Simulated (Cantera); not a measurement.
What does this Cantera script print?

```python
import numpy as np
import cantera as ct

gas = ct.Solution("gri30.yaml")
gas.TPX = 600, 40000, {'CH4': 1, 'H2': 0.52, 'O2': 3.65, 'N2': 13.7}
inlet = ct.Reservoir(gas, clone=True)
gas.equilibrate("HP")  # start burning
reactor = ct.IdealGasConstPressureReactor(gas, energy="on", clone=False)
exhaust = ct.Reservoir(gas, clone=True)
tau = [0.39, 0.14, 0.05, 0.018, 0.0063, 0.0023, 0.0008, 0.00029, 0.0001, 3.6e-05, 1.3e-05, 4.6e-06][0]
for a, b in ((inlet, reactor), (reactor, exhaust)):
    ct.MassFlowController(a, b, mdot=lambda t: reactor.mass / tau)
net = ct.ReactorNet([reactor])
show = ['CH4', 'H2', 'O2', 'H2O2', 'CH2CO', 'C2H6']

rows = []
print(f"{'tau/s':>10s}{'T/K':>9s}" + "".join(f"{s:>11s}" for s in show))
for tau in [0.39, 0.14, 0.05, 0.018, 0.0063, 0.0023, 0.0008, 0.00029, 0.0001, 3.6e-05, 1.3e-05, 4.6e-06]:
    net.initial_time = 0.0
    net.advance(30 * tau)
    before = gas.X
    net.advance(40 * tau)
    drift = np.max(np.abs(gas.X - before) / (gas.X + 1e-9))
    rows.append([gas.T, *gas[show].X, drift])
    print(f"{tau:10.3e}{gas.T:9.1f}" + "".join(f"{x:11.3e}" for x in gas[show].X))
```

Output:

```
     tau/s      T/K        CH4         H2         O2       H2O2      CH2CO       C2H6
 3.900e-01   1947.6  2.601e-06  2.759e-04  7.415e-02  4.129e-08  3.869e-11  1.939e-12
 1.400e-01   1939.8  5.413e-06  4.468e-04  7.417e-02  4.955e-08  1.355e-10  6.554e-12
 5.000e-02   1924.7  1.058e-05  7.988e-04  7.423e-02  6.653e-08  3.989e-10  1.757e-11
 1.800e-02   1898.3  2.035e-05  1.433e-03  7.446e-02  9.522e-08  1.035e-09  4.329e-11
 6.300e-03   1854.7  4.106e-05  2.485e-03  7.503e-02  1.426e-07  2.638e-09  1.178e-10
 2.300e-03   1793.5  8.633e-05  3.894e-03  7.615e-02  2.173e-07  6.829e-09  3.793e-10
 8.000e-04   1708.6  2.135e-04  5.658e-03  7.852e-02  3.544e-07  2.245e-08  1.890e-09
 2.900e-04   1608.4  6.304e-04  7.649e-03  8.376e-02  5.921e-07  1.066e-07  1.668e-08
 1.000e-04    600.0  5.299e-02  2.756e-02  1.934e-01 -8.188e-19 -8.031e-19 -4.592e-17
 3.600e-05    600.0  5.299e-02  2.756e-02  1.934e-01 -1.226e-20 -1.202e-20 -6.875e-19
 1.300e-05    600.0  5.299e-02  2.756e-02  1.934e-01 -7.804e-23 -7.659e-23 -4.379e-21
 4.600e-06    600.0  5.299e-02  2.756e-02  1.934e-01 -4.924e-24 -4.838e-24 -2.766e-22
```

Computed with Cantera and GRI-Mech 3.0 (53 species, 325 reactions).
